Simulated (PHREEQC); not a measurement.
Part of a PHREEQC output (ion-association model, phreeqc.dat) (species under 1e-09 mol/kgw left out):

```
Initial solution 1.

-----------------------------Solution composition------------------------------

	Elements           Molality       Moles

	F                 8.400e-03   8.400e-03
	N(-3)             1.900e-03   1.900e-03
	S(6)              3.200e-04   3.200e-04

----------------------------Description of solution----------------------------

                                       pH  =   2.823      Charge balance
                                       pe  =   4.000
    Specific Conductance (µS/cm,  20°C)  = 763
                        Density (g/cm³)  =   0.99833
                               Volume (L)  =   1.00190
                        Activity of water  =   1.000
                 Ionic strength (mol/kgw)  =   3.776e-03
                       Mass of water (kg)  =   1.000e+00
                 Total alkalinity (eq/kg)  =  -7.140e-03
                       Temperature (°C)  =  20.00
                  Electrical balance (eq)  =   9.899e-17
 Percent error, 100*(Cat-|An|)/(Cat+|An|)  =   0.00
                               Iterations  =   7
                                  Total H  = 1.110272e+02
                                  Total O  = 5.550750e+01

----------------------------Distribution of species----------------------------

                                               Log       Log       Log    mole V
   Species          Molality    Activity  Molality  Activity     Gamma  cm³/mol

   H+              1.597e-03   1.503e-03    -2.797    -2.823    -0.026      0.00
   H2O             5.551e+01   9.998e-01     1.744    -0.000     0.000     18.05
F             8.400e-03
   HF              5.455e-03   5.460e-03    -2.263    -2.263     0.000     12.26
   F-              2.831e-03   2.648e-03    -2.548    -2.577    -0.029     -1.36
   HF2-            5.683e-05   5.320e-05    -4.245    -4.274    -0.029     21.84
N(-3)         1.900e-03
   NH4+            1.895e-03   1.770e-03    -2.722    -2.752    -0.030     17.82
   NH4SO4-         5.331e-06   4.990e-06    -5.273    -5.302    -0.029     36.04
S(6)          3.200e-04
   SO4-2           2.840e-04   2.189e-04    -3.547    -3.660    -0.113     13.90
   HSO4-           3.071e-05   2.874e-05    -4.513    -4.541    -0.029     39.93
   NH4SO4-         5.331e-06   4.990e-06    -5.273    -5.302    -0.029     36.04

------------------------------Saturation indices-------------------------------

  Phase               SI** log IAP   log K(293 K,   1 atm)

  H2(g)           -13.69    -16.77   -3.09  H2
  H2O(g)           -1.63     -0.00    1.63  H2O
  NH3(g)          -11.23     -9.33    1.90  NH3
  O2(g)           -57.62    -60.47   -2.85  O2

**For a gas, SI = log10(fugacity). Fugacity = pressure * phi / 1 atm.
  For ideal gases, phi = 1.
```

**Question.** What share of the S does its main species hold, and what mean charge does dissolved S carry?

**Answer.** SO4-2 holds 89 % of the S; over all its species the charge per S is -1.89.

This is a speciation only: nothing precipitates in the calculation. Species that the database lacks are ignored. Rows of some solids may be left out of the saturation table. The pe isn't typed and stays at its default of 4, so the indices of metals, sulfur and redox gases mean little.
